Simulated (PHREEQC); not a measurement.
Part of a PHREEQC output (ion-association model, phreeqc.dat) (species under 1e-09 mol/kgw left out):

```
Initial solution 1.

-----------------------------Solution composition------------------------------

	Elements           Molality       Moles

	Cd                1.500e-01   1.500e-01
	Cl                3.002e-01   3.002e-01
	Na                1.700e-04   1.700e-04

----------------------------Description of solution----------------------------

                                       pH  =   5.311      Charge balance
                                       pe  =   4.000
    Specific Conductance (µS/cm,  25°C)  = 10076
                        Density (g/cm³)  =   1.02071
                               Volume (L)  =   1.00666
                        Activity of water  =   0.995
                 Ionic strength (mol/kgw)  =   1.641e-01
                       Mass of water (kg)  =   1.000e+00
                 Total alkalinity (eq/kg)  =   1.674e-17
                       Temperature (°C)  =  25.00
                  Electrical balance (eq)  =   6.001e-14
 Percent error, 100*(Cat-|An|)/(Cat+|An|)  =   0.00
                               Iterations  =   8
                                  Total H  = 1.110124e+02
                                  Total O  = 5.550622e+01

----------------------------Distribution of species----------------------------

                                               Log       Log       Log    mole V
   Species          Molality    Activity  Molality  Activity     Gamma  cm³/mol

   H+              6.062e-06   4.882e-06    -5.217    -5.311    -0.094      0.00
   OH-             2.854e-09   2.063e-09    -8.545    -8.685    -0.141     -3.58
   H2O             5.551e+01   9.951e-01     1.744    -0.002     0.000     18.07
Cd            1.500e-01
   CdCl+           9.529e-02   7.197e-02    -1.021    -1.143    -0.122      7.30
   CdCl2           2.925e-02   3.038e-02    -1.534    -1.517     0.016     23.14
   Cd+2            2.288e-02   7.442e-03    -1.641    -2.128    -0.488    -17.95
   CdCl3-          2.570e-03   1.941e-03    -2.590    -2.712    -0.122     69.67
   CdOHCl          5.834e-06   6.059e-06    -5.234    -5.218     0.016     (0)
   CdOH+           1.671e-07   1.262e-07    -6.777    -6.899    -0.122     (0)
   Cd2OH+3         5.756e-08   4.599e-09    -7.240    -8.337    -1.097     (0)
Cl            3.002e-01
   Cl-             1.387e-01   1.013e-01    -0.858    -0.995    -0.137     18.42
   CdCl+           9.529e-02   7.197e-02    -1.021    -1.143    -0.122      7.30
   CdCl2           2.925e-02   3.038e-02    -1.534    -1.517     0.016     23.14
   CdCl3-          2.570e-03   1.941e-03    -2.590    -2.712    -0.122     69.67
   CdOHCl          5.834e-06   6.059e-06    -5.234    -5.218     0.016     (0)
Na            1.700e-04
   Na+             1.700e-04   1.288e-04    -3.770    -3.890    -0.120     -0.98

------------------------------Saturation indices-------------------------------

  Phase               SI** log IAP   log K(298 K,   1 atm)

  Cd(OH)2          -5.16      8.49   13.65  Cd(OH)2
  H2(g)           -18.67    -21.77   -3.10  H2
  H2O(g)           -1.50     -0.00    1.50  H2O
  Halite           -6.45     -4.88    1.57  NaCl
  O2(g)           -45.95    -48.84   -2.89  O2

**For a gas, SI = log10(fugacity). Fugacity = pressure * phi / 1 atm.
  For ideal gases, phi = 1.
```

What share of the Cd does its main species hold, and what mean charge does dissolved Cd carry?

CdCl+ holds 64 % of the Cd; over all its species the charge per Cd is 0.92.

Precipitation was switched off in this run. Rows of some solids may be left out of the saturation table. The pe isn't typed and stays at its default of 4, so the indices of metals, sulfur and redox gases mean little. The printed conductance leaves out ions that have no diffusion coefficient in the database.
